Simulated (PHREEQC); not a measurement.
PHREEQC input (ion-association model, phreeqc.dat):

```
SOLUTION 1
  temp 10
  units mmol/kgw
  pH 7 charge
  B 2.8
END
```

Output (species under 1e-12 mol/kgw left out):

```
Initial solution 1.

-----------------------------Solution composition------------------------------

	Elements           Molality       Moles

	B                 2.800e-03   2.800e-03

----------------------------Description of solution----------------------------

                                       pH  =   5.959      Charge balance
                                       pe  =   4.000
    Specific Conductance (µS/cm,  10°C)  = 0
                        Density (g/cm³)  =   0.99977
                               Volume (L)  =   1.00041
                        Activity of water  =   1.000
                 Ionic strength (mol/kgw)  =   1.101e-06
                       Mass of water (kg)  =   1.000e+00
                 Total alkalinity (eq/kg)  =   3.827e-21
                       Temperature (°C)  =  10.00
                  Electrical balance (eq)  =  -3.827e-21
 Percent error, 100*(Cat-|An|)/(Cat+|An|)  =  -0.00
                               Iterations  =   6
                                  Total H  = 1.110208e+02
                                  Total O  = 5.551462e+01

----------------------------Distribution of species----------------------------

                                               Log       Log       Log    mole V
   Species          Molality    Activity  Molality  Activity     Gamma  cm³/mol

   H+              1.101e-06   1.100e-06    -5.958    -5.959    -0.001      0.00
   OH-             2.677e-09   2.674e-09    -8.572    -8.573    -0.001     -5.04
   H2O             5.551e+01   1.000e+00     1.744    -0.000     0.000     18.02
B             2.800e-03
   H3BO3           2.799e-03   2.799e-03    -2.553    -2.553     0.000     37.81
   H2BO3-          1.099e-06   1.097e-06    -5.959    -5.960    -0.001     (0)

------------------------------Saturation indices-------------------------------

  Phase               SI** log IAP   log K(283 K,   1 atm)

  H2(g)           -19.94    -23.00   -3.05  H2
  H2O(g)           -1.91     -0.00    1.91  H2O
  O2(g)           -48.71    -51.48   -2.77  O2

**For a gas, SI = log10(fugacity). Fugacity = pressure * phi / 1 atm.
  For ideal gases, phi = 1.
```

This is a speciation only: nothing precipitates in the calculation. Species that the database lacks are ignored. At this temperature some constants are extrapolated from 25 °C, and those without enthalpy data are left unchanged. Rows of some solids may be left out of the saturation table. The pe isn't typed and stays at its default of 4, so the indices of metals, sulfur and redox gases mean little. The printed conductance leaves out ions that have no diffusion coefficient in the database. Solids whose constants lack an enthalpy keep their 25 °C log K in the table.
